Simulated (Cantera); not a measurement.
An adiabatic, constant-volume homogeneous reactor starts with 3.64 % C₂H₄, 20.2 % O₂, 76.1 % N₂, equivalence ratio 0.54, at 1450 K and 0.967 atm.

Model: GRI-Mech 3.0 (53 species, 325 reactions), integrated in Cantera. GRI-Mech 3.0 was tuned for natural gas; its chemistry of ethylene as a main component is partial and can be far from experiment.

x: mole fraction; the columns are a selection and need not sum to one.

| t (s) | T (K) | P (bar) | x C₂H₄ | x O₂ | x H₂O | x NO | x CH₄ | x C₂H₆ |
|---|---|---|---|---|---|---|---|---|
| 9.00e-6 | 1450 | 0.980 | 0.0364 | 0.202 | 1.44e-8 | <1e-12 | 2.59e-10 | <1e-12 |
| 3.03e-5 | 1450 | 0.980 | 0.0363 | 0.202 | 2.57e-5 | <1e-12 | 6.13e-7 | 3.06e-8 |
| 0.000102 | 2489 | 1.74 | <1e-12 | 0.0927 | ___ | ___ | <1e-12 | <1e-12 |
| 0.000343 | 2703 | 1.86 | <1e-12 | 0.0914 | 0.0610 | ___ | <1e-12 | <1e-12 |
| 0.00116 | 2697 | 1.85 | <1e-12 | 0.0885 | 0.0614 | 0.00859 | <1e-12 | <1e-12 |
| 0.00389 | 2685 | 1.84 | <1e-12 | 0.0846 | 0.0619 | 0.0169 | <1e-12 | <1e-12 |
| 0.0131 | 2682 | 1.84 | <1e-12 | 0.0836 | 0.0620 | 0.0190 | <1e-12 | <1e-12 |
| 0.0441 | 2682 | 1.84 | <1e-12 | 0.0836 | 0.0620 | 0.0190 | <1e-12 | <1e-12 |
| 0.149 | 2682 | 1.84 | <1e-12 | 0.0836 | 0.0620 | 0.0190 | <1e-12 | <1e-12 |
| 0.500 | 2682 | 1.84 | <1e-12 | 0.0836 | 0.0620 | 0.0190 | <1e-12 | <1e-12 |

Q: What belongs in the gaps?

A: 
- 0.000102, x H₂O: 0.0549
- 0.000102, x NO: 0.000222
- 0.000343, x NO: 0.00239
